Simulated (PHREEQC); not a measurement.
Make-up at 25 °C: 0.14 mol/kgw Al2(SO4)3, 0.0077 mol/kgw NiCl2 and 0.062 mol/kgw Na2SO4. Closed to the air; pH follows from the charge balance.

Model: ion-association model, wateq4f.dat, run in PHREEQC.

Task: Give the saturation index SI = log(IAP/K) of Gibbsite (Al(OH)3), Al(OH)3(a) (Al(OH)3), Boehmite (AlOOH), Morenosite (NiSO4:7H2O), Ni(OH)2 (Ni(OH)2), before anything precipitates. Which could form?

Result: Gibbsite +0.76; Al(OH)3(a) -1.93; Boehmite +0.29; Morenosite -2.32; Ni(OH)2 -5.99. Supersaturated: Gibbsite, Boehmite. (pH 3.89.)

A positive SI says that a solid can form, not how fast.
